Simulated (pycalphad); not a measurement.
CALPHAD calculation (pycalphad, COST 507 light-alloy database (1999)), 1 atm. The database dates from 1999; later assessments differ in places, in temperatures and in the compounds included.

Question: How does the equilibrium phase assembly of Al-7.6Si-1.56C (at.%) change on cooling from 1577 °C to 227 °C?

Answer: 
```json
[
 {"T (°C)": "1179.8", "phases above": "AL4C3 + LIQUID", "phases below": "AL4C3 + AL8SIC7 + LIQUID"},
 {"T (°C)": "1167.3", "phases above": "AL4C3 + AL8SIC7 + LIQUID", "phases below": "AL8SIC7 + LIQUID"},
 {"T (°C)": "610.1", "phases above": "AL8SIC7 + LIQUID", "phases below": "AL8SIC7 + FCC_A1 + LIQUID"},
 {"T (°C)": "604.5", "phases above": "AL8SIC7 + FCC_A1 + LIQUID", "phases below": "AL4SIC4 + FCC_A1 + LIQUID"},
 {"T (°C)": "577.0", "phases above": "AL4SIC4 + FCC_A1 + LIQUID", "phases below": "AL4SIC4 + DIAMOND_A4 + FCC_A1"},
 {"T (°C)": "424 ± 1", "phases above": "AL4SIC4 + DIAMOND_A4 + FCC_A1", "phases below": "AL8SIC7 + DIAMOND_A4 + FCC_A1"}
]
```
Changes were sought between steps of 75 K, so a narrower field can be missed. At the top of the range, 1577 °C, the alloy is not yet fully liquid: it holds LIQUID + AL4C3.

Database names, with the compositions (at.%) that they take in these runs: AL4C3: Al 57 C 43; AL8SIC7: Al 50 C 44 Si 6; AL4SIC4: Al 44 C 44 Si 11. FCC_A1 is fcc; DIAMOND_A4 is diamond (Si).
